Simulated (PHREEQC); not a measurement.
PHREEQC input (ion-association model, wateq4f.dat):

```
SOLUTION 1
  temp 25
  units mol/kgw
  pH 7 charge
  S(6) 0.08
  Na 0.19
  F 0.11
END
```

Output:

```
Initial solution 1.

-----------------------------Solution composition------------------------------

	Elements           Molality       Moles

	F                 1.100e-01   1.100e-01
	Na                1.900e-01   1.900e-01
	S(6)              8.000e-02   8.000e-02

----------------------------Description of solution----------------------------

                                       pH  =   2.736      Charge balance
                                       pe  =   4.000
                        Activity of water  =   0.994
                 Ionic strength (mol/kgw)  =   2.375e-01
                       Mass of water (kg)  =   1.000e+00
                 Total alkalinity (eq/kg)  =  -8.000e-02
                       Temperature (°C)  =  25.00
                  Electrical balance (eq)  =  -5.296e-12
 Percent error, 100*(Cat-|An|)/(Cat+|An|)  =  -0.00
                               Iterations  =   7
                                  Total H  = 1.110924e+02
                                  Total O  = 5.582622e+01

----------------------------Distribution of species----------------------------

                                               Log       Log       Log    mole V
   Species          Molality    Activity  Molality  Activity     Gamma  cm³/mol

   H+              2.320e-03   1.835e-03    -2.634    -2.736    -0.102      0.00
   OH-             7.824e-12   5.422e-12   -11.107   -11.266    -0.159     (0)
   H2O             5.551e+01   9.940e-01     1.744    -0.003     0.000     18.07
F             1.100e-01
   HF              5.230e-02   5.524e-02    -1.281    -1.258     0.024     (0)
   F-              2.896e-02   2.007e-02    -1.538    -1.697    -0.159     (0)
   H2F2            7.530e-03   7.953e-03    -2.123    -2.099     0.024     (0)
   HF2-            6.139e-03   4.254e-03    -2.212    -2.371    -0.159     (0)
   NaF             1.398e-03   1.477e-03    -2.854    -2.831     0.024     (0)
H(0)          4.516e-17
   H2              2.258e-17   2.385e-17   -16.646   -16.623     0.024     (0)
Na            1.900e-01
   Na+             1.740e-01   1.279e-01    -0.760    -0.893    -0.134     (0)
   NaSO4-          1.463e-02   1.076e-02    -1.835    -1.968    -0.133     (0)
   NaF             1.398e-03   1.477e-03    -2.854    -2.831     0.024     (0)
O(0)          0.000e+00
   O2              0.000e+00   0.000e+00   -59.164   -59.140     0.024     (0)
S(6)          8.000e-02
   SO4-2           6.120e-02   1.679e-02    -1.213    -1.775    -0.562     (0)
   NaSO4-          1.463e-02   1.076e-02    -1.835    -1.968    -0.133     (0)
   HSO4-           4.178e-03   2.996e-03    -2.379    -2.523    -0.144     (0)

------------------------------Saturation indices-------------------------------

  Phase               SI** log IAP   log K(298 K,   1 atm)

  H2(g)           -13.47    -16.62   -3.15  H2
  H2O(g)           -1.51     -0.00    1.51  H2O
  Mirabilite       -2.47     -3.59   -1.11  Na2SO4:10H2O
  O2(g)           -56.25    -59.14   -2.89  O2
  Thenardite       -3.38     -3.56   -0.18  Na2SO4

**For a gas, SI = log10(fugacity). Fugacity = pressure * phi / 1 atm.
  For ideal gases, phi = 1.
```

No solid was allowed to form. Species that the database lacks are ignored. wateq4f.dat counts part of the HF as a dimer, H2F2, which phreeqc.dat doesn't know; its constant is uncertain. Rows of some solids may be left out of the saturation table. The pe isn't typed and stays at its default of 4, so the indices of metals, sulfur and redox gases mean little.
